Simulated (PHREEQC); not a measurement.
PHREEQC input (Pitzer model, pitzer.dat):

```
SOLUTION 1
  temp 78
  units mol/kgw
  pH 7 charge
  S(6) 0.4191
  Na 1.44
  K 0.0182
  Cl 0.62
END
```

Output (species under 1e-08 mol/kgw left out):

```
Initial solution 1.

-----------------------------Solution composition------------------------------

	Elements           Molality       Moles

	Cl                6.200e-01   6.200e-01
	K                 1.820e-02   1.820e-02
	Na                1.440e+00   1.440e+00
	S(6)              4.191e-01   4.191e-01

----------------------------Description of solution----------------------------

                                       pH  =   6.847      Charge balance
                                       pe  =   4.000
    Specific Conductance (µS/cm,  78°C)  = 192792
                        Density (g/cm³)  =   1.04354
                               Volume (L)  =   1.05032
                        Activity of water  =   0.964
                 Ionic strength (mol/kgw)  =   1.877e+00
                       Mass of water (kg)  =   1.000e+00
                 Total alkalinity (eq/kg)  =   2.432e-14
                       Temperature (°C)  =  78.00
                  Electrical balance (eq)  =   1.930e-10
 Percent error, 100*(Cat-|An|)/(Cat+|An|)  =   0.00
                               Iterations  =  10
                         Gamma iterations  =   4
                      Osmotic coefficient  =   0.81507
                         Density of water  =   0.97302
                                  Total H  = 1.110124e+02
                                  Total O  = 5.718262e+01

----------------------------Distribution of species----------------------------

                                                    MacInnes  MacInnes
                                MacInnes       Log       Log       Log    mole V
   Species          Molality    Activity  Molality  Activity     Gamma  cm³/mol

   OH-             2.989e-06   1.595e-06    -5.525    -5.797    -0.273     -0.40
   H+              2.691e-07   1.424e-07    -6.570    -6.847    -0.276      0.00
   H2O             5.551e+01   9.640e-01     1.744    -0.016     0.000     18.52
Cl            6.200e-01
   Cl-             6.200e-01   3.551e-01    -0.208    -0.450    -0.242     19.25
K             1.820e-02
   K+              1.820e-02   8.999e-03    -1.740    -2.046    -0.306     11.14
Na            1.440e+00
   Na+             1.440e+00   8.039e-01     0.158    -0.095    -0.253      1.19
S(6)          4.191e-01
   SO4-2           4.191e-01   2.030e-02    -0.378    -1.692    -1.315     20.86
   HSO4-           2.720e-06   1.349e-06    -5.565    -5.870    -0.305     43.08

------------------------------Saturation indices-------------------------------

  Phase               SI** log IAP   log K(351 K,   1 atm)

  Arcanite         -4.29     -5.78   -1.49  K2SO4
  Glaserite        -6.48     -9.62   -3.14  NaK3(SO4)2
  H2O(g)           -0.39     -0.02    0.37  H2O
  Halite           -2.16     -0.54    1.61  NaCl
  Mirabilite       -2.22     -2.04    0.18  Na2SO4:10H2O
  Misenite        -58.49    -69.29  -10.81  K8H6(SO4)7
  Sylvite          -3.76     -2.50    1.26  KCl
  Thenardite       -1.30     -1.88   -0.58  Na2SO4

**For a gas, SI = log10(fugacity). Fugacity = pressure * phi / 1 atm.
  For ideal gases, phi = 1.
```

Precipitation was switched off in this run. Species that the database lacks are ignored. Away from 25 °C the constants follow the database's enthalpies or fits; those with neither stay at their 25 °C values. Rows of some solids may be left out of the saturation table. The pe isn't typed and stays at its default of 4, so the indices of metals, sulfur and redox gases mean little. Solids whose constants lack an enthalpy keep their 25 °C log K in the table.
